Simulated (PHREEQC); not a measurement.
Part of a PHREEQC output (ion-association model, wateq4f.dat) (species under 1e-09 mol/kgw left out):

```
Initial solution 1.

-----------------------------Solution composition------------------------------

	Elements           Molality       Moles

	Cu(2)             3.800e-05   3.800e-05
	Mg                1.300e-01   1.300e-01
	S(6)              1.387e-01   1.387e-01

----------------------------Description of solution----------------------------

                                       pH  =   2.293      Charge balance
                                       pe  =   4.000
                        Activity of water  =   0.997
                 Ionic strength (mol/kgw)  =   2.467e-01
                       Mass of water (kg)  =   1.000e+00
                 Total alkalinity (eq/kg)  =  -1.740e-02
                       Temperature (°C)  =  25.00
                  Electrical balance (eq)  =  -1.585e-10
 Percent error, 100*(Cat-|An|)/(Cat+|An|)  =  -0.00
                               Iterations  =  12
                                  Total H  = 1.110298e+02
                                  Total O  = 5.606117e+01

----------------------------Distribution of species----------------------------

                                               Log       Log       Log    mole V
   Species          Molality    Activity  Molality  Activity     Gamma  cm³/mol

   H+              6.453e-03   5.095e-03    -2.190    -2.293    -0.103      0.00
   H2O             5.551e+01   9.965e-01     1.744    -0.002     0.000     18.07
Cu(2)         3.800e-05
   Cu+2            1.962e-05   6.035e-06    -4.707    -5.219    -0.512     (0)
   CuSO4           1.838e-05   1.945e-05    -4.736    -4.711     0.025     (0)
Mg            1.300e-01
   MgSO4           6.940e-02   7.346e-02    -1.159    -1.134     0.025     (0)
   Mg+2            6.060e-02   1.985e-02    -1.218    -1.702    -0.485     (0)
S(6)          1.387e-01
   MgSO4           6.940e-02   7.346e-02    -1.159    -1.134     0.025     (0)
   SO4-2           5.837e-02   1.579e-02    -1.234    -1.802    -0.568     (0)
   HSO4-           1.095e-02   7.820e-03    -1.961    -2.107    -0.146     (0)
   CuSO4           1.838e-05   1.945e-05    -4.736    -4.711     0.025     (0)

------------------------------Saturation indices-------------------------------

  Phase               SI** log IAP   log K(298 K,   1 atm)

  Antlerite       -16.58     -8.29    8.29  Cu3(OH)4SO4
  Brochantite     -24.27     -8.93   15.34  Cu4(OH)6SO4
  Brucite         -13.96      2.88   16.84  Mg(OH)2
  Chalcanthite     -4.39     -7.03   -2.64  CuSO4:5H2O
  Cu(OH)2          -9.28     -0.64    8.64  Cu(OH)2
  CuOCuSO4        -19.19     -7.66   11.53  CuO:CuSO4
  CuSO4           -10.03     -7.02    3.01  CuSO4
  Epsomite         -1.37     -3.51   -2.14  MgSO4:7H2O
  H2(g)           -12.59    -15.74   -3.15  H2
  H2O(g)           -1.51     -0.00    1.51  H2O
  Langite         -25.72     -8.93   16.79  Cu4(OH)6SO4:H2O
  O2(g)           -58.02    -60.91   -2.89  O2
  Tenorite         -8.26     -0.64    7.62  CuO

**For a gas, SI = log10(fugacity). Fugacity = pressure * phi / 1 atm.
  For ideal gases, phi = 1.
```

Question: What share of the Mg does its main species hold, and what mean charge does dissolved Mg carry?

Answer: MgSO4 holds 53 % of the Mg; over all its species the charge per Mg is 0.93.

This is a speciation only: nothing precipitates in the calculation. Rows of some solids may be left out of the saturation table. The pe isn't typed and stays at its default of 4, so the indices of metals, sulfur and redox gases mean little.
